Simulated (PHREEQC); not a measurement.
**Acid mine or pickling water**

Model water analysis in mg/kgw, 20 °C, pH 2.95, pe 11.5: Na 328; K 34.1; Ca 127; Mg 43.6; Cl 56.6; S(6) as SO4 1250; Zn 1.42; Pb 13.4.

Valence states are taken as typed.

The numbers come from PHREEQC with the ion-association model, phreeqc.dat.

Give the saturation index SI = log(IAP/K) of Gypsum (CaSO4:2H2O), Anglesite (PbSO4), before anything precipitates. Which could form?

Gypsum -0.65; Anglesite +0.63. Supersaturated: Anglesite. (pH 2.95.)
